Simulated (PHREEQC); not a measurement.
Part of a PHREEQC output (ion-association model, phreeqc.dat) (species under 1e-09 mol/kgw left out):

```
Initial solution 1.

-----------------------------Solution composition------------------------------

	Elements           Molality       Moles

	Cl                2.600e-02   2.600e-02
	N(-3)             2.600e-02   2.600e-02
	Na                1.172e-02   1.172e-02
	P                 3.600e-04   3.600e-04

----------------------------Description of solution----------------------------

                                       pH  =   9.185      Charge balance
                                       pe  =   4.000
    Specific Conductance (µS/cm,  25°C)  = 3338
                        Density (g/cm³)  =   0.99773
                               Volume (L)  =   1.00397
                        Activity of water  =   0.999
                 Ionic strength (mol/kgw)  =   2.709e-02
                       Mass of water (kg)  =   1.000e+00
                 Total alkalinity (eq/kg)  =   1.136e-02
                       Temperature (°C)  =  25.00
                  Electrical balance (eq)  =  -6.003e-19
 Percent error, 100*(Cat-|An|)/(Cat+|An|)  =  -0.00
                               Iterations  =   7
                                  Total H  = 1.111058e+02
                                  Total O  = 5.550767e+01

----------------------------Distribution of species----------------------------

                                               Log       Log       Log    mole V
   Species          Molality    Activity  Molality  Activity     Gamma  cm³/mol

   OH-             1.821e-05   1.548e-05    -4.740    -4.810    -0.071     -3.95
   H2O             5.551e+01   9.989e-01     1.744    -0.000     0.000     18.07
Cl            2.600e-02
   Cl-             2.600e-02   2.214e-02    -1.585    -1.655    -0.070     18.20
N(-3)         2.600e-02
   NH4+            1.502e-02   1.267e-02    -1.823    -1.897    -0.074     18.07
   NH3             1.098e-02   1.105e-02    -1.959    -1.957     0.003     24.42
Na            1.172e-02
   Na+             1.172e-02   1.005e-02    -1.931    -1.998    -0.067     -1.29
   NaHPO4-         4.368e-06   3.761e-06    -5.360    -5.425    -0.065     35.45
P             3.600e-04
   HPO4-2          3.527e-04   1.919e-04    -3.453    -3.717    -0.264      7.21
   NaHPO4-         4.368e-06   3.761e-06    -5.360    -5.425    -0.065     35.45
   H2PO4-          2.345e-06   2.019e-06    -5.630    -5.695    -0.065     33.36
   PO4-3           5.538e-07   1.325e-07    -6.257    -6.878    -0.621    -22.14

------------------------------Saturation indices-------------------------------

  Phase               SI** log IAP   log K(298 K,   1 atm)

  H2(g)           -26.42    -29.52   -3.10  H2
  H2O(g)           -1.50     -0.00    1.50  H2O
  Halite           -5.22     -3.65    1.57  NaCl
  NH3(g)           -3.75     -1.96    1.80  NH3
  O2(g)           -30.45    -33.34   -2.89  O2

**For a gas, SI = log10(fugacity). Fugacity = pressure * phi / 1 atm.
  For ideal gases, phi = 1.
```

### Question
What share of the P does its main species hold, and what mean charge does dissolved P carry?

### Answer
HPO4-2 holds 98 % of the P; over all its species the charge per P is -1.98.

This is a speciation only: nothing precipitates in the calculation. Complexes and solids missing from the database can't appear. Rows of some solids may be left out of the saturation table. The pe isn't typed and stays at its default of 4, so the indices of metals, sulfur and redox gases mean little.
